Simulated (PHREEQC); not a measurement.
Part of a PHREEQC output (ion-association model, phreeqc.dat) (species under 1e-09 mol/kgw left out):

```
Initial solution 1.

-----------------------------Solution composition------------------------------

	Elements           Molality       Moles

	Cl                8.300e-02   8.300e-02
	K                 3.000e-03   3.000e-03
	Na                1.400e-03   1.400e-03
	S(6)              7.000e-04   7.000e-04
	Sr                4.000e-02   4.000e-02

----------------------------Description of solution----------------------------

                                       pH  =   6.966      Charge balance
                                       pe  =   4.000
    Specific Conductance (µS/cm,  25°C)  = 8656
                        Density (g/cm³)  =   1.00280
                               Volume (L)  =   1.00385
                        Activity of water  =   0.998
                 Ionic strength (mol/kgw)  =   1.237e-01
                       Mass of water (kg)  =   1.000e+00
                 Total alkalinity (eq/kg)  =  -2.325e-17
                       Temperature (°C)  =  25.00
                  Electrical balance (eq)  =  -3.480e-17
 Percent error, 100*(Cat-|An|)/(Cat+|An|)  =  -0.00
                               Iterations  =   5
                                  Total H  = 1.110124e+02
                                  Total O  = 5.550902e+01

----------------------------Distribution of species----------------------------

                                               Log       Log       Log    mole V
   Species          Molality    Activity  Molality  Activity     Gamma  cm³/mol

   H+              1.325e-07   1.082e-07    -6.878    -6.966    -0.088      0.00
   OH-             1.252e-07   9.330e-08    -6.902    -7.030    -0.128     -3.67
   H2O             5.551e+01   9.978e-01     1.744    -0.001     0.000     18.07
Cl            8.300e-02
   Cl-             8.300e-02   6.234e-02    -1.081    -1.205    -0.124     18.37
K             3.000e-03
   K+              2.998e-03   2.243e-03    -2.523    -2.649    -0.126      9.27
   KSO4-           2.499e-06   1.938e-06    -5.602    -5.713    -0.110     34.41
Na            1.400e-03
   Na+             1.399e-03   1.082e-03    -2.854    -2.966    -0.112     -1.05
   NaSO4-          8.596e-07   6.665e-07    -6.066    -6.176    -0.110     16.65
S(6)          7.000e-04
   SO4-2           3.544e-04   1.229e-04    -3.450    -3.910    -0.460     15.72
   SrSO4           3.422e-04   3.521e-04    -3.466    -3.453     0.012     24.24
   KSO4-           2.499e-06   1.938e-06    -5.602    -5.713    -0.110     34.41
   NaSO4-          8.596e-07   6.665e-07    -6.066    -6.176    -0.110     16.65
   HSO4-           1.682e-09   1.294e-09    -8.774    -8.888    -0.114     40.57
Sr            4.000e-02
   Sr+2            3.966e-02   1.469e-02    -1.402    -1.833    -0.431    -17.07
   SrSO4           3.422e-04   3.521e-04    -3.466    -3.453     0.012     24.24
   SrOH+           9.022e-09   6.944e-09    -8.045    -8.158    -0.114     (0)

------------------------------Saturation indices-------------------------------

  Phase               SI** log IAP   log K(298 K,   1 atm)

  Celestite         0.91     -5.74   -6.66  SrSO4
  H2(g)           -21.98    -25.08   -3.10  H2
  H2O(g)           -1.50     -0.00    1.50  H2O
  Halite           -5.74     -4.17    1.57  NaCl
  O2(g)           -39.33    -42.22   -2.89  O2
  Sylvite          -4.75     -3.85    0.90  KCl

**For a gas, SI = log10(fugacity). Fugacity = pressure * phi / 1 atm.
  For ideal gases, phi = 1.
```

Question: What share of the S does its main species hold, and what mean charge does dissolved S carry?

Answer: SO4-2 holds 51 % of the S; over all its species the charge per S is -1.02.

No solid was allowed to form. The solution is supersaturated, for example in Celestite, so a real one may precipitate; this is no full list. Rows of some solids may be left out of the saturation table. The pe isn't typed and stays at its default of 4, so the indices of metals, sulfur and redox gases mean little.
